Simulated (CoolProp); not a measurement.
The fluid at 323.72 K and 0.0945 MPa is compressed adiabatically to 0.43 MPa with isentropic efficiency 0.6. The same conditions are run with several fluids, on thermodynamics alone (safety and materials aside).

Computed with CoolProp (reference Helmholtz-energy equation of state of each fluid (R1233zd(E): Akasaka 2022; R134a: Tillner-Roth 1994; R1224YDZ: Akasaka 2023; R1123: Akasaka 2020; R1234ze(E): Thol 2016)).

**Question.** Rank R1233zd(E), R134a, R1224YDZ, R1123, R1234ze(E) by work (kJ/kg), highest first.

**Answer.** R1123 (89.2), R134a (69.8), R1234ze(E) (61.5), R1233zd(E) (52.6), R1224YDZ (45.9)

| fluid | final temperature (K) | final density (kg/m³) |
|---|---|---|
| R1233zd(E) | 388.8 | 18.6 |
| R134a | 400.1 | 13.6 |
| R1224YDZ | 381.8 | 21.6 |
| R1123 | 418.6 | 10.3 |
| R1234ze(E) | 390.3 | 15.7 |
